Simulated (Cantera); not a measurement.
A Cantera script and what it prints.

```python
import numpy as np
import cantera as ct

gas_names = """
    C CCL CCLF3 CCL2 CCL2F2 CCL3 CCL3F CCL4 CF CF2 CF3 CF4 C2 C2CL2 C2CL4 C2CL6 C2F2 C2F4 C3 C4 C5 CL
    CLF CLF3 CL2 F F2
""".split()
cond_names = """
    C(gr)
""".split()


# ... load() reads the species with a 1 bar reference pressure and builds the phases ...
atoms = {
    'CCl4': {'C': 1, 'CL': 4},
    'F2': {'F': 2},
}
top_T = {'C(gr)': 4500}  # K; cautious upper limits of use, not melting points


# ... equilibrate(T, P, feed) seeds the gas with the atoms and calls Mixture.equilibrate('TP', solver="gibbs", rtol=1e-10, max_steps=50000) ...
results = []
feed = {'CCl4': 1, 'F2': 0.67}  # mol
for P in [1, 3.2, 10, 32, 100, 320, 1000, 3200, 10000, 32000, 100000]:
    for T in [3025, 3050, 3075, 3100, 3125, 3150, 3175, 3200, 3225, 3250, 3275]:
        mix = equilibrate(T, P, feed)
        results.append((T, P, feed, dict(zip(mix.species_names, mix.species_moles))))

for T, P, feed, n in results:
    print(f"{T:7g} {P:10.4g}  " + (" + ".join(c for c in cond_names if n.get(c, 0) > 1e-12) or "gas only"))
```

Output:

```
   3025          1  gas only
   3050          1  gas only
   3075          1  gas only
   3100          1  gas only
   3125          1  gas only
   3150          1  gas only
   3175          1  gas only
   3200          1  gas only
   3225          1  gas only
   3250          1  gas only
   3275          1  gas only
   3025        3.2  gas only
   3050        3.2  gas only
   3075        3.2  gas only
   3100        3.2  gas only
   3125        3.2  gas only
   3150        3.2  gas only
   3175        3.2  gas only
   3200        3.2  gas only
   3225        3.2  gas only
   3250        3.2  gas only
   3275        3.2  gas only
   3025         10  gas only
   3050         10  gas only
   3075         10  gas only
   3100         10  gas only
   3125         10  gas only
   3150         10  gas only
   3175         10  gas only
   3200         10  gas only
   3225         10  gas only
   3250         10  gas only
   3275         10  gas only
   3025         32  gas only
   3050         32  gas only
   3075         32  gas only
   3100         32  gas only
   3125         32  gas only
   3150         32  gas only
   3175         32  gas only
   3200         32  gas only
   3225         32  gas only
   3250         32  gas only
   3275         32  gas only
   3025        100  gas only
   3050        100  gas only
   3075        100  gas only
   3100        100  gas only
   3125        100  gas only
   3150        100  gas only
   3175        100  gas only
   3200        100  gas only
   3225        100  gas only
   3250        100  gas only
   3275        100  gas only
   3025        320  gas only
   3050        320  gas only
   3075        320  gas only
   3100        320  gas only
   3125        320  gas only
   3150        320  gas only
   3175        320  gas only
   3200        320  gas only
   3225        320  gas only
   3250        320  gas only
   3275        320  gas only
   3025       1000  C(gr)
   3050       1000  gas only
   3075       1000  gas only
   3100       1000  gas only
   3125       1000  gas only
   3150       1000  gas only
   3175       1000  gas only
   3200       1000  gas only
   3225       1000  gas only
   3250       1000  gas only
   3275       1000  gas only
   3025       3200  C(gr)
   3050       3200  C(gr)
   3075       3200  C(gr)
   3100       3200  C(gr)
   3125       3200  C(gr)
   3150       3200  gas only
   3175       3200  gas only
   3200       3200  gas only
   3225       3200  gas only
   3250       3200  gas only
   3275       3200  gas only
   3025      1e+04  C(gr)
   3050      1e+04  C(gr)
   3075      1e+04  C(gr)
   3100      1e+04  C(gr)
   3125      1e+04  C(gr)
   3150      1e+04  C(gr)
   3175      1e+04  C(gr)
   3200      1e+04  C(gr)
   3225      1e+04  C(gr)
   3250      1e+04  C(gr)
   3275      1e+04  gas only
   3025    3.2e+04  C(gr)
   3050    3.2e+04  C(gr)
   3075    3.2e+04  C(gr)
   3100    3.2e+04  C(gr)
   3125    3.2e+04  C(gr)
   3150    3.2e+04  C(gr)
   3175    3.2e+04  C(gr)
   3200    3.2e+04  C(gr)
   3225    3.2e+04  C(gr)
   3250    3.2e+04  C(gr)
   3275    3.2e+04  C(gr)
   3025      1e+05  C(gr)
   3050      1e+05  C(gr)
   3075      1e+05  C(gr)
   3100      1e+05  C(gr)
   3125      1e+05  C(gr)
   3150      1e+05  C(gr)
   3175      1e+05  C(gr)
   3200      1e+05  C(gr)
   3225      1e+05  C(gr)
   3250      1e+05  C(gr)
   3275      1e+05  C(gr)
```

Method: chemical equilibrium by Gibbs-energy minimisation in Cantera with the NASA 1993 tables (ideal gas, pure condensed phases).
